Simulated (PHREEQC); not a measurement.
Spent oxide etchant: speciation

Dissolve 14 mmol/kgw NH4HF2, 50 mmol/kgw H2SiF6, 20 mmol/kgw H3PO4 and 5.6 mmol/kgw HCl at 20 °C. Closed to the air; pH follows from the charge balance.

The numbers come from PHREEQC with the ion-association model, phreeqc.dat.

### Question
Give the saturation index SI = log(IAP/K) of SiO2(a) (SiO2), Quartz (SiO2), Chalcedony (SiO2), before anything precipitates. Which could form?

### Answer
SiO2(a) -3.57; Quartz -2.27; Chalcedony -2.71. All of them are undersaturated. (pH 1.12.)

SiF6-2 is the database's only silicon fluoride.

A positive SI says that a solid can form, not how fast.
